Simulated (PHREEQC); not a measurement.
PHREEQC input (ion-association model, phreeqc.dat):

```
SOLUTION 1
  temp 80
  units mmol/kgw
  pH 7 charge
  Cl 4.4
  Cu(2) 2.2
  B 0.019
  F 0.076
END
```

Output (species under 1e-10 mol/kgw left out):

```
Initial solution 1.

-----------------------------Solution composition------------------------------

	Elements           Molality       Moles

	B                 1.900e-05   1.900e-05
	Cl                4.400e-03   4.400e-03
	Cu(2)             2.200e-03   2.200e-03
	F                 7.600e-05   7.600e-05

----------------------------Description of solution----------------------------

                                       pH  =   4.204      Charge balance
                                       pe  =   4.000
    Specific Conductance (µS/cm,  80°C)  = 1320
                        Density (g/cm³)  =   0.97206
                               Volume (L)  =   1.02905
                        Activity of water  =   1.000
                 Ionic strength (mol/kgw)  =   6.337e-03
                       Mass of water (kg)  =   1.000e+00
                 Total alkalinity (eq/kg)  =  -7.600e-05
                       Temperature (°C)  =  80.00
                  Electrical balance (eq)  =   2.429e-16
 Percent error, 100*(Cat-|An|)/(Cat+|An|)  =   0.00
                               Iterations  =   8
                                  Total H  = 1.110126e+02
                                  Total O  = 5.550628e+01

----------------------------Distribution of species----------------------------

                                               Log       Log       Log    mole V
   Species          Molality    Activity  Molality  Activity     Gamma  cm³/mol

   H+              6.803e-05   6.254e-05    -4.167    -4.204    -0.037      0.00
   OH-             4.535e-09   4.122e-09    -8.343    -8.385    -0.042     -4.58
   H2O             5.551e+01   9.999e-01     1.744    -0.000     0.000     18.54
B             1.900e-05
   H3BO3           1.900e-05   1.903e-05    -4.721    -4.721     0.001     41.75
   BF(OH)3-        7.240e-10   6.587e-10    -9.140    -9.181    -0.041     (0)
   H2BO3-          4.491e-10   4.086e-10    -9.348    -9.389    -0.041     (0)
   BF2(OH)2-       2.441e-10   2.221e-10    -9.612    -9.653    -0.041     (0)
Cl            4.400e-03
   Cl-             4.242e-03   3.857e-03    -2.372    -2.414    -0.041     17.43
   CuCl+           1.572e-04   1.430e-04    -3.804    -3.845    -0.041     -7.24
   CuCl2           4.886e-07   4.893e-07    -6.311    -6.310     0.001     66.66
Cu(2)         2.200e-03
   Cu+2            2.033e-03   1.418e-03    -2.692    -2.848    -0.157    -28.10
   CuCl+           1.572e-04   1.430e-04    -3.804    -3.845    -0.041     -7.24
   Cu2(OH)2+2      3.298e-06   2.260e-06    -5.482    -5.646    -0.164     (0)
   CuF+            2.321e-06   2.112e-06    -5.634    -5.675    -0.041     (0)
   CuCl2           4.886e-07   4.893e-07    -6.311    -6.310     0.001     66.66
   CuOH+           2.492e-07   2.267e-07    -6.604    -6.645    -0.041     (0)
   Cu(OH)2         7.561e-09   7.573e-09    -8.121    -8.121     0.001     (0)
F             7.600e-05
   F-              5.884e-05   5.347e-05    -4.230    -4.272    -0.042     -2.61
   HF              1.483e-05   1.485e-05    -4.829    -4.828     0.001     13.90
   CuF+            2.321e-06   2.112e-06    -5.634    -5.675    -0.041     (0)
   HF2-            3.740e-09   3.403e-09    -8.427    -8.468    -0.041     22.34
   BF(OH)3-        7.240e-10   6.587e-10    -9.140    -9.181    -0.041     (0)
   BF2(OH)2-       2.441e-10   2.221e-10    -9.612    -9.653    -0.041     (0)

------------------------------Saturation indices-------------------------------

  Phase               SI** log IAP   log K(353 K,   1 atm)

  H2(g)           -16.63    -19.76   -3.13  H2
  H2O(g)           -0.33     -0.00    0.33  H2O
  O2(g)           -34.77    -37.88   -3.11  O2

**For a gas, SI = log10(fugacity). Fugacity = pressure * phi / 1 atm.
  For ideal gases, phi = 1.
```

No solid was allowed to form. Constants without temperature data keep their 25 °C values here. Real BF4- forms and hydrolyses slowly; the run takes it at equilibrium. Rows of some solids may be left out of the saturation table. The pe isn't typed and stays at its default of 4, so the indices of metals, sulfur and redox gases mean little. Solids whose constants lack an enthalpy keep their 25 °C log K in the table.
